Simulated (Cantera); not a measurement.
Standard-state values (1 bar) from the NASA 1993 polynomials, evaluated with Cantera. Values are per mole of reaction as written; species without (g) are pure solids or liquids, kept so even where they would boil at 1 bar.

Problem. Between 300 and 1825 K, where is each reaction favourable under standard conditions?
- CH₄(g) + 3 CuF₂ = CHF₃(g) + 3 HF(g) + 3 Cu

Solution. 
- CH₄(g) + 3 CuF₂ = CHF₃(g) + 3 HF(g) + 3 Cu: ΔG° is 42 kJ at 300 K and -473 kJ at 1825 K; it changes sign between 300 and 1675 K. ΔH° is -64 kJ and ΔS° 224 J/K at 1825 K.
